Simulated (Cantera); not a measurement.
Predominance diagram of Mg at 900 K against the partial pressures of O2 and Cl2 (log10, bar). Standard-state values (1 bar) from the NASA 1993 polynomials, evaluated with Cantera. Candidates: Mg(s), MgCl2(s), MgO(s). Only these pure phases compete in this equilibrium. Not in the tables: oxide halides.

```
log p(Cl2) \ log p(O2)
        columns: -46, -43.7, -41.4, -39.1, -36.8, -34.5, -32.2, -29.9, -27.6, -25.3, -23, -20.7, -18.4, -16.1, -13.8, -11.5, -9.2, -6.9, -4.6, -2.3, 0
      0  A A A A A A A A A A A A A A A A A A A A B
   -1.6  A A A A A A A A A A A A A A A A A A A B B
   -3.3  A A A A A A A A A A A A A A A A A B B B B
   -4.9  A A A A A A A A A A A A A A A A B B B B B
   -6.5  A A A A A A A A A A A A A A A B B B B B B
   -8.2  A A A A A A A A A A A A A B B B B B B B B
   -9.8  A A A A A A A A A A A A B B B B B B B B B
  -11.5  A A A A A A A A A A B B B B B B B B B B B
  -13.1  A A A A A A A A A B B B B B B B B B B B B
  -14.7  A A A A A A A B B B B B B B B B B B B B B
  -16.4  A A A A A A B B B B B B B B B B B B B B B
    -18  A A A A A B B B B B B B B B B B B B B B B
```

A: MgCl2(s); B: MgO(s).
